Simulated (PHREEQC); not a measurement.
PHREEQC input (ion-association model, phreeqc.dat):

```
SOLUTION 1
  temp 20
  units mmol/kgw
  pH 7 charge
  Cl 16.63
  Cu(2) 7.26
  K 0.21
END
```

Output (species under 1e-10 mol/kgw left out):

```
Initial solution 1.

-----------------------------Solution composition------------------------------

	Elements           Molality       Moles

	Cl                1.663e-02   1.663e-02
	Cu(2)             7.260e-03   7.260e-03
	K                 2.100e-04   2.100e-04

----------------------------Description of solution----------------------------

                                       pH  =   2.775      Charge balance
                                       pe  =   4.000
    Specific Conductance (µS/cm,  20°C)  = 2123
                        Density (g/cm³)  =   0.99915
                               Volume (L)  =   1.00191
                        Activity of water  =   1.000
                 Ionic strength (mol/kgw)  =   2.360e-02
                       Mass of water (kg)  =   1.000e+00
                 Total alkalinity (eq/kg)  =  -1.900e-03
                       Temperature (°C)  =  20.00
                  Electrical balance (eq)  =   2.064e-10
 Percent error, 100*(Cat-|An|)/(Cat+|An|)  =   0.00
                               Iterations  =   9
                                  Total H  = 1.110143e+02
                                  Total O  = 5.550622e+01

----------------------------Distribution of species----------------------------

                                               Log       Log       Log    mole V
   Species          Molality    Activity  Molality  Activity     Gamma  cm³/mol

   H+              1.900e-03   1.680e-03    -2.721    -2.775    -0.053      0.00
   H2O             5.551e+01   9.996e-01     1.744    -0.000     0.000     18.05
Cl            1.663e-02
   Cl-             1.649e-02   1.419e-02    -1.783    -1.848    -0.065     18.02
   CuCl+           1.419e-04   1.223e-04    -3.848    -3.913    -0.065      2.14
   CuCl2           8.768e-07   8.816e-07    -6.057    -6.055     0.002     24.79
Cu(2)         7.260e-03
   Cu+2            7.117e-03   4.108e-03    -2.148    -2.386    -0.239    -26.24
   CuCl+           1.419e-04   1.223e-04    -3.848    -3.913    -0.065      2.14
   CuCl2           8.768e-07   8.816e-07    -6.057    -6.055     0.002     24.79
   CuOH+           2.837e-08   2.444e-08    -7.547    -7.612    -0.065     (0)
   Cu2(OH)2+2      2.839e-10   1.578e-10    -9.547    -9.802    -0.255     (0)
K             2.100e-04
   K+              2.100e-04   1.805e-04    -3.678    -3.743    -0.066      8.94

------------------------------Saturation indices-------------------------------

  Phase               SI** log IAP   log K(293 K,   1 atm)

  H2(g)           -13.59    -16.68   -3.09  H2
  H2O(g)           -1.63     -0.00    1.63  H2O
  O2(g)           -57.81    -60.67   -2.85  O2
  Sylvite          -6.47     -5.59    0.87  KCl

**For a gas, SI = log10(fugacity). Fugacity = pressure * phi / 1 atm.
  For ideal gases, phi = 1.
```

This is a speciation only: nothing precipitates in the calculation. Rows of some solids may be left out of the saturation table. The pe isn't typed and stays at its default of 4, so the indices of metals, sulfur and redox gases mean little.
